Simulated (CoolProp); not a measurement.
A single-stage vapour-compression cycle with the fluid: evaporating at 216.15 K (dew point), condensing at 283.15 K (bubble point), superheat 8 K, subcooling 5 K, compressor efficiency 0.9, no pressure losses. The same conditions are run with several fluids, on thermodynamics alone (safety and materials aside).

Model: reference Helmholtz-energy equation of state of each fluid (CH2F2 (R32): Tillner-Roth 1997; fluoroethane (R161): Wu 2012; ethane: Bücker 2006; R1234ze(E): Thol 2016; R143a: Lemmon and Jacobsen 2000; CHF3 (R23): Penoncello 2003), in CoolProp.

Task: Rank CH2F2 (R32), fluoroethane (R161), ethane, R1234ze(E), R143a, CHF3 (R23) by cooling COP, highest first.

Result: fluoroethane (R161) (2.27), R1234ze(E) (2.24), R143a (2.17), CH2F2 (R32) (2.15), ethane (1.90), CHF3 (R23) (1.85)

| fluid | pressure ratio | discharge temperature (K) | refrigerating effect (kJ/kg) | volumetric capacity (kJ/m³) |
|---|---|---|---|---|
| CH2F2 (R32) | 14.5 | 393.0 | 292 | 642 |
| fluoroethane (R161) | 15.9 | 351.2 | 328 | 324 |
| ethane | 7.09 | 332.5 | 270 | 2020 |
| R1234ze(E) | 22.7 | 307.8 | 143 | 120 |
| R143a | 13.4 | 317.4 | 153 | 444 |
| CHF3 (R23) | 9.10 | 346.4 | 131 | 1910 |
